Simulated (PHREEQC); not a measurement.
Part of a PHREEQC output (ion-association model, wateq4f.dat) (species under 1e-09 mol/kgw left out):

```
Initial solution 1.

-----------------------------Solution composition------------------------------

	Elements           Molality       Moles

	Ca                4.700e-03   4.700e-03
	Cl                9.400e-03   9.400e-03
	Na                1.540e-04   1.540e-04
	S(6)              7.700e-05   7.700e-05

----------------------------Description of solution----------------------------

                                       pH  =   7.230      Charge balance
                                       pe  =   4.000
                        Activity of water  =   1.000
                 Ionic strength (mol/kgw)  =   1.426e-02
                       Mass of water (kg)  =   1.000e+00
                 Total alkalinity (eq/kg)  =  -8.550e-17
                       Temperature (°C)  =  10.00
                  Electrical balance (eq)  =  -3.533e-12
 Percent error, 100*(Cat-|An|)/(Cat+|An|)  =  -0.00
                               Iterations  =   3
                                  Total H  = 1.110124e+02
                                  Total O  = 5.550652e+01

----------------------------Distribution of species----------------------------

                                               Log       Log       Log    mole V
   Species          Molality    Activity  Molality  Activity     Gamma  cm³/mol

   H+              6.519e-08   5.891e-08    -7.186    -7.230    -0.044      0.00
   OH-             5.600e-08   4.965e-08    -7.252    -7.304    -0.052     (0)
   H2O             5.551e+01   9.998e-01     1.744    -0.000     0.000     18.02
Ca            4.700e-03
   Ca+2            4.681e-03   2.976e-03    -2.330    -2.526    -0.197     (0)
   CaSO4           1.877e-05   1.883e-05    -4.726    -4.725     0.001     (0)
   CaOH+           9.367e-09   8.383e-09    -8.028    -8.077    -0.048     (0)
Cl            9.400e-03
   Cl-             9.400e-03   8.337e-03    -2.027    -2.079    -0.052     (0)
Na            1.540e-04
   Na+             1.540e-04   1.371e-04    -3.813    -3.863    -0.050     (0)
   NaSO4-          2.559e-08   2.285e-08    -7.592    -7.641    -0.049     (0)
S(6)          7.700e-05
   SO4-2           5.820e-05   3.676e-05    -4.235    -4.435    -0.200     (0)
   CaSO4           1.877e-05   1.883e-05    -4.726    -4.725     0.001     (0)
   NaSO4-          2.559e-08   2.285e-08    -7.592    -7.641    -0.049     (0)

------------------------------Saturation indices-------------------------------

  Phase               SI** log IAP   log K(283 K,   1 atm)

  Gypsum           -2.37     -6.96   -4.59  CaSO4:2H2O
  H2(g)           -22.46    -25.54   -3.08  H2
  H2O(g)           -1.92     -0.00    1.92  H2O
  Halite           -7.49     -5.94    1.55  NaCl
  Mirabilite      -10.31    -12.16   -1.85  Na2SO4:10H2O
  O2(g)           -43.63    -46.39   -2.77  O2
  Portlandite     -12.07     11.93   24.00  Ca(OH)2
  Thenardite      -12.00    -12.16   -0.16  Na2SO4

**For a gas, SI = log10(fugacity). Fugacity = pressure * phi / 1 atm.
  For ideal gases, phi = 1.
```

Q: What share of the S does its main species hold, and what mean charge does dissolved S carry?

A: SO4-2 holds 76 % of the S; over all its species the charge per S is -1.51.

No solid was allowed to form. Away from 25 °C the constants follow the database's enthalpies or fits; those with neither stay at their 25 °C values. Rows of some solids may be left out of the saturation table. The pe isn't typed and stays at its default of 4, so the indices of metals, sulfur and redox gases mean little. Solids whose constants lack an enthalpy keep their 25 °C log K in the table.
